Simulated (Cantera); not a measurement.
Reactions in the system N-O-Sr

Source: NASA polynomial tables (part measured, part estimated), evaluated in Cantera. Values are per mole of reaction as written; species without (g) are pure solids or liquids, kept so even where they would boil at 1 bar.

NO2(g) + Sr = NO(g) + SrO

```csv
T (K),ΔH° (kJ),ΔS° (J/K),ΔG° (kJ),log10 K
675,-531.6,-21.3,-517.2,40.02
700,-531.4,-21.1,-516.7,38.55
725,-531.3,-20.8,-516.2,37.19
750,-531.1,-20.6,-515.6,35.91
775,-530.9,-20.4,-515.1,34.72
800,-530.8,-20.2,-514.6,33.60
825,-531.5,-21.1,-514.1,32.55
```

N2(g) + SrO = N2O(g) + Sr

| T (K) | ΔH° (kJ) | ΔS° (J/K) | ΔG° (kJ) | log10 K |
|---|---|---|---|---|
| 675 | 671.4 | 22.7 | 656.1 | -50.77 |
| 700 | 671.3 | 22.6 | 655.5 | -48.91 |
| 725 | 671.2 | 22.4 | 655.0 | -47.19 |
| 750 | 671.2 | 22.3 | 654.4 | -45.58 |
| 775 | 671.1 | 22.2 | 653.8 | -44.07 |
| 800 | 671.0 | 22.2 | 653.3 | -42.65 |
| 825 | 671.8 | 23.1 | 652.7 | -41.33 |
